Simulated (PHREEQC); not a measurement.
Make-up at 25 °C: 3.45 mol/kgw MgCl2, 0.093 mol/kgw MnCl2 and 0.0001 mol/kgw H4SiO4. Closed to the air; pH follows from the charge balance.

Model: Pitzer model, pitzer.dat, run in PHREEQC.

**Question.** Give the saturation index SI = log(IAP/K) of MgCl2_4H2O (MgCl2:4H2O), Bischofite (MgCl2:6H2O), SiO2(a) (SiO2), before anything precipitates. Which could form?

**Answer.** MgCl2_4H2O -3.80; Bischofite -1.79; SiO2(a) -0.25. All of them are undersaturated. (pH 4.14.)

In brines, pH and single-ion activities rest on the MacInnes convention.

A positive SI says that a solid can form, not how fast.
